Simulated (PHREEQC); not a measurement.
A solution holds 0.027 mol KH2PO4, 0.088 mol KOH, 0.058 mol NaCl and 0.013 mol (CH3)4NF per kg of water, at 20 °C. Closed to the air; pH follows from the charge balance.

Computed with PHREEQC (ion-association model, phreeqc.dat).

Task: The ionic strength comes out as 0.261 mol/kgw. What activity coefficients do OH-, PO4-3, Na+, Cl-, HPO4-2 get?

Result: OH- 0.69, PO4-3 0.040, Na+ 0.74, Cl- 0.70, HPO4-2 0.27.

This is a speciation only: nothing precipitates in the calculation. (CH3)4N+ isn't in the database: it is added as a free cation with an ion size of 4 Å.
